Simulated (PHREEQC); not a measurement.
Consider water at 25 °C with 0.08 mol/kgw CdSO4, 4.6e-05 mol/kgw KCl and 0.015 mol/kgw NiCl2. Closed to the air; pH follows from the charge balance.

Model: ion-association model, wateq4f.dat, run in PHREEQC.

### Question
Give the saturation index SI = log(IAP/K) of CdOHCl (CdOHCl), Cd(OH)2 (Cd(OH)2), before anything precipitates. Which could form?

### Answer
CdOHCl -1.69; Cd(OH)2 -4.06. All of them are undersaturated. (pH 5.80.)
